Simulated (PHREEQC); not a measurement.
Part of a PHREEQC output (ion-association model, wateq4f.dat) (species under 1e-09 mol/kgw left out):

```
Initial solution 1.

-----------------------------Solution composition------------------------------

	Elements           Molality       Moles

	F                 6.800e-03   6.800e-03
	S(6)              2.200e-01   2.200e-01

----------------------------Description of solution----------------------------

                                       pH  =   0.706      Charge balance
                                       pe  =   4.000
                        Activity of water  =   0.992
                 Ionic strength (mol/kgw)  =   2.802e-01
                       Mass of water (kg)  =   1.000e+00
                 Total alkalinity (eq/kg)  =  -4.468e-01
                       Temperature (°C)  =  20.00
                  Electrical balance (eq)  =  -1.777e-14
 Percent error, 100*(Cat-|An|)/(Cat+|An|)  =  -0.00
                               Iterations  =  10
                                  Total H  = 1.114592e+02
                                  Total O  = 5.638622e+01

----------------------------Distribution of species----------------------------

                                               Log       Log       Log    mole V
   Species          Molality    Activity  Molality  Activity     Gamma  cm³/mol

   H+              2.501e-01   1.966e-01    -0.602    -0.706    -0.105      0.00
   H2O             5.551e+01   9.919e-01     1.744    -0.004     0.000     18.05
F             6.800e-03
   HF              6.481e-03   6.913e-03    -2.188    -2.160     0.028     (0)
   H2F2            1.395e-04   1.488e-04    -3.855    -3.827     0.028     (0)
   F-              3.761e-05   2.563e-05    -4.425    -4.591    -0.167     (0)
   HF2-            9.568e-07   6.520e-07    -6.019    -6.186    -0.167     (0)
S(6)          2.200e-01
   HSO4-           1.899e-01   1.344e-01    -0.721    -0.872    -0.150     (0)
   SO4-2           3.006e-02   7.822e-03    -1.522    -2.107    -0.585     (0)

------------------------------Saturation indices-------------------------------

  Phase               SI** log IAP   log K(293 K,   1 atm)

  H2(g)            -9.41    -12.54   -3.13  H2
  H2O(g)           -1.65     -0.00    1.64  H2O
  O2(g)           -66.09    -68.95   -2.85  O2

**For a gas, SI = log10(fugacity). Fugacity = pressure * phi / 1 atm.
  For ideal gases, phi = 1.
```

Task: What share of the F does its main species hold, and what mean charge does dissolved F carry?

Result: HF holds 95 % of the F; over all its species the charge per F is -0.01.

No solid was allowed to form. Rows of some solids may be left out of the saturation table. The pe isn't typed and stays at its default of 4, so the indices of metals, sulfur and redox gases mean little.
